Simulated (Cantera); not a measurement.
Fluorocarbon and chlorocarbon gases: CF4 + Si

A closed system holds: 1 mol CF4, a varied amount of Si, at 0.133 bar.

Cantera equilibrium calculation (NASA polynomials, part measured and part estimated; ideal gas, pure solids and liquids). Candidate condensed phases: C, Si, SiC; 23 gas species. The tables' values for SiF2, SiF3 are old estimates. Equilibrium is a limit: real reactors are often held back by kinetics, nucleation or transport.

Stable condensed phases:

```
T in K \ n(Si) in mol
         0.11 0.14 0.19 0.25 0.32 0.43 0.56 0.73 0.96  1.3
   2675     A    A    A    A    B    B    B    B    B    B
   2575     A    A    A    A    B    B    B    B    B    B
   2475     A    A    A    B    B    B    B    B    B    B
   2375     A    A    B    B    B    B    B    B    B    B
   2275     B    B    B    B    B    B    B    B    B    B
   2175     B    B    B    B    B    B    B    B    B    B
   2075     B    B    B    B    B    B    B    B    B    C
   1975     B    B    B    B    B    B    B    B    B    C
   1875     B    B    B    B    B    B    B    B    B    C
```

A: gas only; B: C; C: C + SiC.
